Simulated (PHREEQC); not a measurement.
Consider water at 20 °C with 17 mmol/kgw Cu(NO3)2, 0.061 mmol/kgw HNO3 and 0.74 mmol/kgw FeCl3. Closed to the air; pH follows from the charge balance.

All values are PHREEQC results (ion-association model, wateq4f.dat), not measurements.

Give the saturation index SI = log(IAP/K) of Cu(OH)2 (Cu(OH)2), Cu2(OH)3NO3 (Cu2(OH)3NO3), Tenorite (CuO), Hematite (Fe2O3), before anything precipitates. Which could form?

Cu(OH)2 -4.57; Cu2(OH)3NO3 -5.68; Tenorite -3.55; Hematite +13.56. Supersaturated: Hematite. (pH 3.17.)
